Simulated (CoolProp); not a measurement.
CHF3 (R23) at 293.15 K and 11.8 MPa is throttled through a valve to 1.27 MPa with no heat exchange. Each further row changes one setting.

Computed with CoolProp (reference Helmholtz-energy equation of state, Penoncello 2003).

```tsv
case	temperature change (K)	final phase	final density (kg/m³)
as stated	-43.0	two-phase, vapour fraction 0.347	…
outlet pressure 0.381 MPa	…	…	…
outlet pressure 1.65 MPa	…	…	…
```

**Question.** Some entries are withheld; supply them.

**Answer.** 
- as stated, final density (kg/m³): 145
- outlet pressure 0.381 MPa, temperature change (K): -75.5
- outlet pressure 0.381 MPa, final phase: two-phase, vapour fraction 0.494
- outlet pressure 0.381 MPa, final density (kg/m³): 32.7
- outlet pressure 1.65 MPa, temperature change (K): -34.5
- outlet pressure 1.65 MPa, final phase: two-phase, vapour fraction 0.296
- outlet pressure 1.65 MPa, final density (kg/m³): 213
